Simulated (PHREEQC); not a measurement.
Part of a PHREEQC output (ion-association model, wateq4f.dat) (species under 1e-09 mol/kgw left out):

```
Initial solution 1.

-----------------------------Solution composition------------------------------

	Elements           Molality       Moles

	C(4)              1.322e-05   1.322e-05  Equilibrium with CO2(g)
	Fe(3)             1.900e-02   1.900e-02
	N(5)              5.700e-02   5.700e-02

----------------------------Description of solution----------------------------

                                       pH  =   2.091      Charge balance
                                       pe  =   4.000
                        Activity of water  =   0.999
                 Ionic strength (mol/kgw)  =   1.070e-01
                       Mass of water (kg)  =   1.000e+00
                 Total alkalinity (eq/kg)  =  -3.800e-02
                       Total CO2 (mol/kg)  =   1.322e-05
                       Temperature (°C)  =  25.00
                  Electrical balance (eq)  =  -2.514e-10
 Percent error, 100*(Cat-|An|)/(Cat+|An|)  =  -0.00
                               Iterations  =  26
                                  Total H  = 1.110322e+02
                                  Total O  = 5.568710e+01

----------------------------Distribution of species----------------------------

                                               Log       Log       Log    mole V
   Species          Molality    Activity  Molality  Activity     Gamma  cm³/mol

   H+              9.860e-03   8.111e-03    -2.006    -2.091    -0.085      0.00
   H2O             5.551e+01   9.986e-01     1.744    -0.001     0.000     18.07
C(4)          1.322e-05
   CO2             1.322e-05   1.355e-05    -4.879    -4.868     0.011     (0)
Fe(3)         1.900e-02
   Fe+3            9.479e-03   1.635e-03    -2.023    -2.787    -0.763     (0)
   FeOH+2          3.531e-03   1.299e-03    -2.452    -2.886    -0.434     (0)
   Fe2(OH)2+4      2.553e-03   4.545e-05    -2.593    -4.342    -1.749     (0)
   Fe3(OH)4+5      2.723e-04   5.030e-07    -3.565    -6.298    -2.734     (0)
   Fe(OH)2+        6.755e-05   5.297e-05    -4.170    -4.276    -0.106     (0)
N(5)          5.700e-02
   NO3-            5.700e-02   4.263e-02    -1.244    -1.370    -0.126     (0)

------------------------------Saturation indices-------------------------------

  Phase               SI** log IAP   log K(298 K,   1 atm)

  CO2(g)           -3.40     -4.87   -1.47  CO2
  Fe(OH)3(a)       -1.41      3.48    4.89  Fe(OH)3
  Goethite          4.48      3.48   -1.00  FeOOH
  H2(g)           -12.18    -15.33   -3.15  H2
  H2O(g)           -1.51     -0.00    1.51  H2O
  Hematite         10.98      6.97   -4.01  Fe2O3
  Maghemite         0.58      6.97    6.39  Fe2O3
  O2(g)           -58.83    -61.72   -2.89  O2

**For a gas, SI = log10(fugacity). Fugacity = pressure * phi / 1 atm.
  For ideal gases, phi = 1.
```

Q: What share of the Fe does its main species hold, and what mean charge does dissolved Fe carry?

A: Fe+3 holds 50 % of the Fe; over all its species the charge per Fe is 2.48.

Precipitation was switched off in this run. The solution is supersaturated, for example in Hematite (slow to form), Goethite (slow to form), so a real one may precipitate; this is no full list. Rows of some solids may be left out of the saturation table. The pe isn't typed and stays at its default of 4, so the indices of metals, sulfur and redox gases mean little.
